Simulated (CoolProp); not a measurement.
The fluid at 311.13 K and 0.389 MPa flows at 0.98 m/s in a round tube of 25 mm bore and 15 µm roughness, fully developed (64/Re and Nu = 3.66 if laminar; Colebrook and Gnielinski if turbulent). The same conditions are run with several fluids, on thermodynamics alone (safety and materials aside).

Model: reference Helmholtz-energy equation of state of each fluid (c-C4F8 (RC318): Platzer 1990; propane: Lemmon 2009; CHF3 (R23): Penoncello 2003; methane: Setzmann 1991; R152A: Outcalt 1996), in CoolProp. The equations of Platzer and Polt are older, rougher fits.

```tsv
fluid	Reynolds number	Darcy friction factor	pressure drop (Pa/m)	heat-transfer coefficient (W/(m² K))	mass flow (kg/h)
c-C4F8 (RC318)	71200	___	___	84.3	58.5
propane	20200	0.0271	3.65	45.3	12.2
CHF3 (R23)	___	0.0281	___	29.9	18.7
methane	___	0.0378	1.76	24.6	4.20
R152A	22500	0.0265	5.45	41.4	18.6
```

Problem. Fill in the missing entries.

Solution. 
- c-C4F8 (RC318), Darcy friction factor: 0.0217
- c-C4F8 (RC318), pressure drop (Pa/m): 14.1
- CHF3 (R23), Reynolds number: 17000
- CHF3 (R23), pressure drop (Pa/m): 5.83
- methane, Reynolds number: 5110

Transport values come from each fluid's own correlations; those of c-C4F8 (RC318), R152A are estimates that may be off by 10 % or more.
